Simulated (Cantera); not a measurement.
**Thermodynamics of nitride etching, feed TiN + H2O**

A closed system holds: 1 mol TiN, 0.17 mol H2O, equilibrated at 9.00 Pa.

Equilibrium computed with Cantera from the NASA thermochemical tables; the gas is ideal and each condensed phase is pure. Candidate condensed phases: H2O, Ti, TiN, TiO, TiO2, Ti2O3, Ti3O5, Ti4O7; 27 gas species. Mutual solubility and eutectic melting of coexisting phases are not modelled. TiN, TiO: taken at fixed stoichiometry. Condensed phases not in the tables: Magnéli phases beyond Ti4O7, solid solutions among these carbides, nitrides and lower oxides. Equilibrium is a limit: real reactors are often held back by kinetics, nucleation or transport.

At 1023 K the condensed part is TiN(s) + Ti4O7(s). At 1123 K the condensed part is TiN(s) + Ti3O5(s). From 1223 K to 1723 K the condensed part is TiN(s) + Ti2O3(s). From 1823 K to 1923 K the condensed part is TiN(s) + TiO(s). From 2023 K to 2123 K the condensed part is TiN(s) + TiO(l).

```tsv
T (K)	x H2	x N2	x H	x TiO	x Ti	n TiN(s)	n Ti4O7(s)	n Ti3O5(s)	n Ti2O3(s)	n TiO(s)	n TiO(l)
1023	0.778	0.222	3.85e-7	<1e-12	<1e-12	0.903	0.0243	0	0	0	0
1123	0.769	0.231	3.94e-6	<1e-12	<1e-12	0.898	0	0.0340	0	0	0
1223	0.750	0.250	2.74e-5	<1e-12	<1e-12	0.887	0	0	0.0567	0	0
1323	0.750	0.250	0.000145	3.34e-11	<1e-12	0.887	0	0	0.0567	0	0
1423	0.749	0.250	0.000606	2.14e-9	1.20e-11	0.887	0	0	0.0567	0	0
1523	0.748	0.250	0.00211	7.81e-8	9.94e-10	0.887	0	0	0.0567	0	0
1623	0.744	0.249	0.00629	1.81e-6	4.76e-8	0.887	0	0	0.0567	0	0
1723	0.736	0.248	0.0165	2.89e-5	1.45e-6	0.887	0	0	0.0567	0	0
1823	0.636	0.327	0.0364	0.000306	2.60e-5	0.830	0	0	0	0.170	0
1923	0.601	0.320	0.0770	0.00207	0.000396	0.830	0	0	0	0.169	0
2023	0.533	0.305	0.146	0.0115	0.00463	0.829	0	0	0	0	0.167
2123	0.393	0.278	0.237	0.0475	0.0438	0.816	0	0	0	0	0.154
```
x: gas mole fraction; n: condensed amount in mol.
